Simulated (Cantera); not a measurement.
Cantera run:

```python
import numpy as np
import cantera as ct

gas_names = """
    Br Br2 Si SiBr SiBr2 SiBr3 SiBr4 Si2 Si3
""".split()
cond_names = """
    Br2(cr) Br2(L) Si(cr) Si(L)
""".split()


# ... load() reads the species with a 1 bar reference pressure and builds the phases ...
atoms = {
    'Si': {'Si': 1},
    'Br2': {'Br': 2},
}
top_T = {}  # K; cautious upper limits of use, not melting points


# ... equilibrate(T, P, feed) seeds the gas with the atoms and calls Mixture.equilibrate('TP', solver="vcs", rtol=1e-11, max_steps=5000) ...
results = []
feed = {'Si': 1, 'Br2': 4.2}  # mol
P = 133.322  # Pa
for T in [498, 598, 698, 798, 898, 998, 1098, 1198, 1298, 1398, 1498, 1598, 1698]:
    mix = equilibrate(T, P, feed)
    results.append((T, P, feed, dict(zip(mix.species_names, mix.species_moles))))
    x = sorted(zip(gas.X, gas.species_names), reverse=True)
    print(f"T = {T:g} K  P = {P:g} Pa  gas = {mix.phase_moles(0):.4g} mol")
    print("   x: " + "  ".join(f"{s} {v:.3e}" for v, s in x if v > 1e-06))
    print("   condensed (mol): " + ("  ".join(f"{mix.phase(i).name} {mix.phase_moles(i):.4g}"
          for i in range(1, mix.n_phases) if mix.phase_moles(i) > 1e-12) or "none"))
```

It prints:

```
T = 498 K  P = 133.322 Pa  gas = 3.2 mol
   x: Br2 6.875e-01  SiBr4 3.125e-01
   condensed (mol): none
T = 598 K  P = 133.322 Pa  gas = 3.2 mol
   x: Br2 6.875e-01  SiBr4 3.125e-01  Br 4.916e-05
   condensed (mol): none
T = 698 K  P = 133.322 Pa  gas = 3.201 mol
   x: Br2 6.868e-01  SiBr4 3.124e-01  Br 8.090e-04
   condensed (mol): none
T = 798 K  P = 133.322 Pa  gas = 3.211 mol
   x: Br2 6.819e-01  SiBr4 3.115e-01  Br 6.609e-03
   condensed (mol): none
T = 898 K  P = 133.322 Pa  gas = 3.254 mol
   x: Br2 6.593e-01  SiBr4 3.073e-01  Br 3.347e-02
   condensed (mol): none
T = 998 K  P = 133.322 Pa  gas = 3.4 mol
   x: Br2 5.883e-01  SiBr4 2.941e-01  Br 1.176e-01
   condensed (mol): none
T = 1098 K  P = 133.322 Pa  gas = 3.759 mol
   x: Br2 4.365e-01  Br 2.975e-01  SiBr4 2.660e-01  SiBr3 8.970e-06
   condensed (mol): none
T = 1198 K  P = 133.322 Pa  gas = 4.374 mol
   x: Br 5.366e-01  Br2 2.348e-01  SiBr4 2.286e-01  SiBr3 8.191e-05  SiBr2 2.022e-06
   condensed (mol): none
T = 1298 K  P = 133.322 Pa  gas = 4.962 mol
   x: Br 7.093e-01  SiBr4 2.008e-01  Br2 8.912e-02  SiBr3 6.603e-04  SiBr2 9.119e-05
   condensed (mol): none
T = 1398 K  P = 133.322 Pa  gas = 5.303 mol
   x: Br 7.823e-01  SiBr4 1.808e-01  Br2 2.917e-02  SiBr3 4.569e-03  SiBr2 3.173e-03
   condensed (mol): none
T = 1498 K  P = 133.322 Pa  gas = 5.99 mol
   x: Br 8.228e-01  SiBr4 1.045e-01  SiBr2 4.644e-02  SiBr3 1.597e-02  Br2 1.031e-02
   condensed (mol): none
T = 1598 K  P = 133.322 Pa  gas = 7.077 mol
   x: Br 8.546e-01  SiBr2 1.149e-01  SiBr4 1.515e-02  SiBr3 1.123e-02  Br2 4.088e-03  SiBr 1.667e-05
   condensed (mol): none
T = 1698 K  P = 133.322 Pa  gas = 7.338 mol
   x: Br 8.620e-01  SiBr2 1.307e-01  SiBr3 4.113e-03  Br2 1.714e-03  SiBr4 1.345e-03  SiBr 1.123e-04  Si 1.285e-06
   condensed (mol): none
```

These are equilibrium values from Cantera (NASA tables, ideal gas, pure condensed phases), not measurements of a reactor. The tables' values for SiBr3, SiBr are old estimates; treat these amounts as uncertain.
